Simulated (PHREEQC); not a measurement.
Make-up at 10 °C: 55 mmol/kgw HF, 6 mmol/kgw (CH3)4NF, 0.53 mmol/kgw (NH4)2SiF6 and 6.3 mmol/kgw H3PO4. Closed to the air; pH follows from the charge balance.

The numbers come from PHREEQC with the ion-association model, phreeqc.dat.

```yaml
pH: 2.20
ionic_strength: 0.0145 mol/kgw
total_alkalinity: -63.4 meq/kg
```

```
species   molality  activity   log γ
--------  --------  --------  ------
HF          0.0505    0.0506   0.001
F-         0.00789   0.00698  -0.053
H+         0.00695   0.00628  -0.044
(CH3)4N+   0.00600   0.00532  -0.052
H2PO4-     0.00375   0.00334  -0.050
H3PO4      0.00255   0.00256   0.001
HF2-       0.00132   0.00117  -0.051
NH4+       0.00106  0.000935  -0.055
SiF6-2    0.000530  0.000334  -0.201
HPO4-2     4.80e-8   3.03e-8  -0.201
```

This is a speciation only: nothing precipitates in the calculation. Complexes and solids missing from the database can't appear. (CH3)4N+ isn't in the database: it is added as a free cation with an ion size of 4 Å. At this temperature some constants are extrapolated from 25 °C, and those without enthalpy data are left unchanged. SiF6-2 is the database's only silicon fluoride.
